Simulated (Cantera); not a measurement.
**Reactions in the system H-N-V**

Cantera with NASA thermochemical tables; ideal gases at 1 bar, condensed phases pure. Values are per mole of reaction as written; species without (g) are pure solids or liquids, kept so even where they would boil at 1 bar. VN: taken at fixed stoichiometry.

V + NH3(g) = VN + 3 H(g)

```csv
T (K),ΔH° (kJ),ΔS° (J/K),ΔG° (kJ),log10 K
1523,521.4,215.7,192.8,-6.61
1548,521.9,216.0,187.4,-6.32
1573,522.4,216.4,182.0,-6.04
1598,522.8,216.7,176.6,-5.77
1623,523.3,217.0,171.2,-5.51
1648,523.8,217.3,165.7,-5.25
1673,524.2,217.5,160.3,-5.01
1698,524.7,217.8,154.9,-4.76
1723,525.1,218.1,149.4,-4.53
```
